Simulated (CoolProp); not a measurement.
The fluid at 316.4 K and 0.00451 MPa expands adiabatically to 0.000486 MPa with isentropic efficiency 0.85. The same conditions are run with several fluids, on thermodynamics alone (safety and materials aside).

Model: reference Helmholtz-energy equation of state of each fluid (toluene: Lemmon 2006; nitrogen: Span 2000; R407C: Lemmon 2003; propane: Lemmon 2009; R1234ze(E): Thol 2016), in CoolProp. Blends and air are pseudo-pure fits.

```tsv
fluid	work (kJ/kg)	final temperature (K)	final density (kg/m³)
toluene	49.4	271.6	0.0198
nitrogen	132	189.8	0.00863
R407C	50.7	252.7	0.0199
propane	99.6	254.4	0.0101
R1234ze(E)	39.8	270.3	0.0247
```
